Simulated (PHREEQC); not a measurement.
PHREEQC input (Pitzer model, pitzer.dat):

```
SOLUTION 1
  temp 20
  units mol/kgw
  pH 7 charge
  Cl 5.9
  B 0.44
  Na 0.22
  Si 0.00045
END
```

Output:

```
Initial solution 1.

-----------------------------Solution composition------------------------------

	Elements           Molality       Moles

	B                 4.400e-01   4.400e-01
	Cl                5.900e+00   5.900e+00
	Na                2.200e-01   2.200e-01
	Si                4.500e-04   4.500e-04

----------------------------Description of solution----------------------------

                                       pH  =  -1.985      Charge balance
                                       pe  =   4.000
    Specific Conductance (µS/cm,  20°C)  = 723727
                        Density (g/cm³)  =   1.09712
                               Volume (L)  =   1.13680
                        Activity of water  =   0.671
                 Ionic strength (mol/kgw)  =   5.900e+00
                       Mass of water (kg)  =   1.000e+00
                 Total alkalinity (eq/kg)  =  -5.680e+00
                       Temperature (°C)  =  20.00
                  Electrical balance (eq)  =   9.324e-14
 Percent error, 100*(Cat-|An|)/(Cat+|An|)  =   0.00
                               Iterations  =  20
                         Gamma iterations  =   8
                      Osmotic coefficient  =   1.80966
                         Density of water  =   0.99820
                                  Total H  = 1.180142e+02
                                  Total O  = 5.682802e+01

----------------------------Distribution of species----------------------------

                                                    MacInnes  MacInnes
                                MacInnes       Log       Log       Log    mole V
   Species          Molality    Activity  Molality  Activity     Gamma  cm³/mol

   H+              5.680e+00   9.660e+01     0.754     1.985     1.231      0.00
   OH-             1.522e-15   4.755e-17   -14.818   -16.323    -1.505      4.26
   H2O             5.551e+01   6.710e-01     1.744    -0.173     0.000     18.05
B             4.400e-01
   B(OH)3          4.400e-01   8.766e-01    -0.357    -0.057     0.299     38.83
   B3O3(OH)4-      2.693e-09   4.593e-10    -8.570    -9.338    -0.768     (0)
   B(OH)4-         1.418e-10   3.512e-12    -9.848   -11.454    -1.606     (0)
   B4O5(OH)4-2     5.629e-17   1.539e-20   -16.250   -19.813    -3.563     (0)
Cl            5.900e+00
   Cl-             5.900e+00   3.554e+00     0.771     0.551    -0.220     19.94
Na            2.200e-01
   Na+             2.200e-01   1.334e+00    -0.658     0.125     0.783      1.12
Si            4.500e-04
   H4SiO4          4.500e-04   4.618e-04    -3.347    -3.336     0.011     52.53
   H3SiO4-         1.093e-14   5.890e-16   -13.961   -15.230    -1.268     29.99
   H2SiO4-2        2.524e-27   2.966e-31   -26.598   -30.528    -3.930     (0)

------------------------------Saturation indices-------------------------------

  Phase               SI** log IAP   log K(293 K,   1 atm)

  Borax           -17.28     -4.81   12.46  Na2(B4O5(OH)4):8H2O
  Boric_acid,s     -0.03     -0.06   -0.03  B(OH)3
  Chalcedony        0.62     -2.99   -3.61  SiO2
  H2O(g)           -1.81     -0.17    1.63  H2O
  Halite           -0.89      0.68    1.57  NaCl
  NaB5O8:5H2O      -7.69     -1.80    5.89  NaB5O8:5H2O
  NaBO2:4H2O      -12.00     -2.44    9.57  NaBO2:4H2O
  Quartz            1.07     -2.99   -4.05  SiO2
  SiO2(a)          -0.28     -2.99   -2.71  SiO2

**For a gas, SI = log10(fugacity). Fugacity = pressure * phi / 1 atm.
  For ideal gases, phi = 1.
```

No solid was allowed to form. In brines, pH and single-ion activities rest on the MacInnes convention. Rows of some solids may be left out of the saturation table. The pe isn't typed and stays at its default of 4, so the indices of metals, sulfur and redox gases mean little.
